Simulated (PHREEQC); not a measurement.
Part of a PHREEQC output (ion-association model, phreeqc.dat) (species under 1e-09 mol/kgw left out):

```
Initial solution 1.

-----------------------------Solution composition------------------------------

	Elements           Molality       Moles

	Cl                5.100e-03   5.100e-03
	N(-3)             1.660e-03   1.660e-03
	Na                3.900e-03   3.900e-03

----------------------------Description of solution----------------------------

                                       pH  =   7.443      Charge balance
                                       pe  =   4.000
    Specific Conductance (µS/cm,  80°C)  = 1600
                        Density (g/cm³)  =   0.97196
                               Volume (L)  =   1.02916
                        Activity of water  =   1.000
                 Ionic strength (mol/kgw)  =   5.108e-03
                       Mass of water (kg)  =   1.000e+00
                 Total alkalinity (eq/kg)  =   4.600e-04
                       Temperature (°C)  =  80.00
                  Electrical balance (eq)  =   3.015e-18
 Percent error, 100*(Cat-|An|)/(Cat+|An|)  =   0.00
                               Iterations  =   5
                                  Total H  = 1.110186e+02
                                  Total O  = 5.550622e+01

----------------------------Distribution of species----------------------------

                                               Log       Log       Log    mole V
   Species          Molality    Activity  Molality  Activity     Gamma  cm³/mol

   OH-             7.790e-06   7.143e-06    -5.108    -5.146    -0.038     -4.59
   H+              3.898e-08   3.608e-08    -7.409    -7.443    -0.034      0.00
   H2O             5.551e+01   9.998e-01     1.744    -0.000     0.000     18.54
Cl            5.100e-03
   Cl-             5.100e-03   4.679e-03    -2.292    -2.330    -0.037     17.41
N(-3)         1.660e-03
   NH4+            1.208e-03   1.105e-03    -2.918    -2.957    -0.038     17.94
   NH3             4.522e-04   4.528e-04    -3.345    -3.344     0.001     24.35
Na            3.900e-03
   Na+             3.900e-03   3.584e-03    -2.409    -2.446    -0.037      0.14

------------------------------Saturation indices-------------------------------

  Phase               SI** log IAP   log K(353 K,   1 atm)

  H2(g)           -23.11    -26.24   -3.13  H2
  H2O(g)           -0.33     -0.00    0.33  H2O
  Halite           -6.38     -4.78    1.61  NaCl
  NH3(g)           -4.20     -3.34    0.86  NH3
  O2(g)           -21.82    -24.92   -3.11  O2

**For a gas, SI = log10(fugacity). Fugacity = pressure * phi / 1 atm.
  For ideal gases, phi = 1.
```

**Question.** What share of the N does its main species hold, and what mean charge does dissolved N carry?

**Answer.** NH4+ holds 73 % of the N; over all its species the charge per N is 0.73.

This is a speciation only: nothing precipitates in the calculation. Away from 25 °C the constants follow the database's enthalpies or fits; those with neither stay at their 25 °C values. Rows of some solids may be left out of the saturation table. The pe isn't typed and stays at its default of 4, so the indices of metals, sulfur and redox gases mean little. Solids whose constants lack an enthalpy keep their 25 °C log K in the table.
